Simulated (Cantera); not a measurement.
A perfectly stirred reactor is fed with C2H6 : O2 : N2 = 1 : 2.5 : 12.2 (molar parts), at 5100 Torr; it is adiabatic with a 625 K inlet, and is followed from long to short residence time, starting on the burning branch (τ in s: 0.37, 0.14, 0.052, 0.02, 0.0074, 0.0028, 0.0011, 0.0004, 0.00015, 5.7e-05, 2.1e-05, 8.1e-06).

Detailed kinetics in Cantera: GRI-Mech 3.0 (53 species, 325 reactions).

### Question
What does this change do: pressure from 5100 Torr to 3750 Torr?

### Answer
| quantity | before | after |
|---|---|---|
| blow-out, bracketed by the residence times tried | burning at 0.150 ms, out at 57.0 µs | burning at 0.150 ms, out at 57.0 µs |
| x(C2H6) at τ = 0.370 s | 1.15e-7 | 1.31e-7 |
| x(O2) at τ = 0.370 s | 1.74e-5 | 1.99e-5 |
| x(C2H2) at τ = 0.370 s | 3.23e-5 | 3.32e-5 |
| x(H) at τ = 0.370 s | 0.000217 | 0.000267 |
| x(H2O) at τ = 0.370 s | 0.130 | 0.130 |
| x(C2H6) at τ = 1.10 ms | 3.33e-5 | 3.27e-5 |
| x(O2) at τ = 1.10 ms | 0.00212 | 0.00202 |
| x(C2H2) at τ = 1.10 ms | 0.00195 | 0.00160 |
| x(H) at τ = 1.10 ms | 0.000548 | 0.000811 |
| x(H2O) at τ = 1.10 ms | 0.132 | 0.132 |
